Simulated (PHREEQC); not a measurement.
Synthetic water in mg/kgw, 15 °C, pH 6.75, pe 0.5:

| constituent | mg/kgw |
|---|---|
| Na | 57.1 |
| K | 4.77 |
| Ca | 79.1 |
| Mg | 8.27 |
| Cl | 46 |
| S(6) as SO4 | 87.8 |
| Alkalinity as HCO3 | 256 |
| Li | 0.0208 |
| Ba | 1.26 |

Valence states are taken as typed.

All values are PHREEQC results (ion-association model, phreeqc.dat), not measurements.

Precipitation was switched off in this run.

Q: Estimate the ionic strength, charge-balance error, specific conductance.

A: ionic strength 0.00987 mol/kgw; charge-balance error -0.5 %; specific conductance 559 µS/cm.

Q: In which forms is C present?

A: HCO3- 69 %, CO2 29 %, CaHCO3+ 0.9 % of the C.

The solution is supersaturated, for example in Barite, so a real one may precipitate; this is no full list. Complexes and solids missing from the database can't appear.
